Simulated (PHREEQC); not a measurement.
Part of a PHREEQC output (Pitzer model, pitzer.dat) (species under 1e-09 mol/kgw left out):

```
Initial solution 1.

-----------------------------Solution composition------------------------------

	Elements           Molality       Moles

	C(4)              3.700e-01   3.700e-01
	Na                7.400e-01   7.400e-01
	Si                3.100e-04   3.100e-04

----------------------------Description of solution----------------------------

                                       pH  =  11.729      Charge balance
                                       pe  =   4.000
    Specific Conductance (µS/cm,  15°C)  = 34383
                        Density (g/cm³)  =   1.03905
                               Volume (L)  =   1.00025
                        Activity of water  =   0.985
                 Ionic strength (mol/kgw)  =   1.106e+00
                       Mass of water (kg)  =   1.000e+00
                 Total alkalinity (eq/kg)  =   7.400e-01
                       Total CO2 (mol/kg)  =   3.700e-01
                       Temperature (°C)  =  15.00
                  Electrical balance (eq)  =  -3.192e-09
 Percent error, 100*(Cat-|An|)/(Cat+|An|)  =  -0.00
                               Iterations  =  18
                         Gamma iterations  =   4
                      Osmotic coefficient  =   0.73773
                         Density of water  =   0.99910
                                  Total H  = 1.110210e+02
                                  Total O  = 5.662113e+01

----------------------------Distribution of species----------------------------

                                                    MacInnes  MacInnes
                                MacInnes       Log       Log       Log    mole V
   Species          Molality    Activity  Molality  Activity     Gamma  cm³/mol

   OH-             3.670e-03   2.397e-03    -2.435    -2.620    -0.185     -2.54
   H2O             5.551e+01   9.853e-01     1.744    -0.006     0.000     18.03
C(4)          3.700e-01
   CO3-2           3.660e-01   4.245e-02    -0.437    -1.372    -0.936     -0.57
   HCO3-           4.016e-03   2.174e-03    -2.396    -2.663    -0.267     26.83
   CO2             9.291e-09   1.054e-08    -8.032    -7.977     0.055     33.93
Na            7.400e-01
   Na+             7.400e-01   4.101e-01    -0.131    -0.387    -0.256     -0.74
Si            3.100e-04
   H3SiO4-         2.700e-04   1.314e-04    -3.569    -3.881    -0.313     28.52
   H2SiO4-2        3.785e-05   2.401e-06    -4.422    -5.620    -1.198     (0)
   H4SiO4          2.200e-06   2.409e-06    -5.658    -5.618     0.039     53.05

------------------------------Saturation indices-------------------------------

  Phase               SI** log IAP   log K(288 K,   1 atm)

  Chalcedony       -1.94     -5.61   -3.67  SiO2
  CO2(g)           -6.64     -7.98   -1.34  CO2
  H2O(g)           -1.78     -0.01    1.77  H2O
  Nahcolite        -2.75    -13.49  -10.74  NaHCO3
  Natron           -1.39     -2.21   -0.82  Na2CO3:10H2O
  Quartz           -1.47     -5.61   -4.13  SiO2
  SiO2(a)          -2.85     -5.61   -2.75  SiO2
  Trona            -4.26    -15.65  -11.38  Na3H(CO3)2:2H2O

**For a gas, SI = log10(fugacity). Fugacity = pressure * phi / 1 atm.
  For ideal gases, phi = 1.
```

**Question.** What share of the C does its main species hold, and what mean charge does dissolved C carry?

**Answer.** CO3-2 holds 99 % of the C; over all its species the charge per C is -1.99.

This is a speciation only: nothing precipitates in the calculation. Species that the database lacks are ignored. In brines, pH and single-ion activities rest on the MacInnes convention. Rows of some solids may be left out of the saturation table. The pe isn't typed and stays at its default of 4, so the indices of metals, sulfur and redox gases mean little. Solids whose constants lack an enthalpy keep their 25 °C log K in the table.
